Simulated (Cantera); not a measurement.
Input: 1 mol CCl4, 0.4 mol CH4, at 1650 K and 0.0370 bar.

Cantera equilibrium calculation (NASA polynomials, part measured and part estimated; ideal gas, pure solids and liquids). Candidate condensed phases: C, C6H6, C7H8, C8H18; 91 gas species. The numbers say what is thermodynamically allowed, not how fast it happens.

Base state: HCl 0.476, Cl 0.333, Cl2 0.191 (mole fractions); condensed: C(graphite).

What changes in the equilibrium state with this change: CH4 from 0.4 to 0.089 mol?


| species | before | after |
|---|---|---|
| Cl | 0.333 | 0.479 |
| Cl2 | 0.191 | 0.396 |
| HCl | 0.476 | 0.124 |
| C2Cl2 | 8.32e-6 | 1.73e-5 |
| C(graphite), mol | 1.40 | 1.09 |

What changes in the equilibrium state with this change: temperature from 1650 K to 850 K?


```json
[
 {"species": "HCl", "before": "0.476", "after": "0.572"},
 {"species": "Cl2", "before": "0.191", "after": "0.428"},
 {"species": "CCl4", "before": "1.48e-7", "after": "0.000314"},
 {"species": "Cl", "before": "0.333", "after": "9.50e-5"},
 {"species": "C(graphite), mol", "before": "1.40", "after": "1.40"}
]
```
Gases not in the tables: chlorinated aromatics.

What changes in the equilibrium state with this change: pressure from 0.0370 bar to 0.133 bar?


```csv
species,before,after
HCl,0.476,0.511
Cl2,0.191,0.278
Cl,0.333,0.211
C2Cl2,8.32e-6,1.21e-5
"C(graphite), mol",1.40,1.40
```
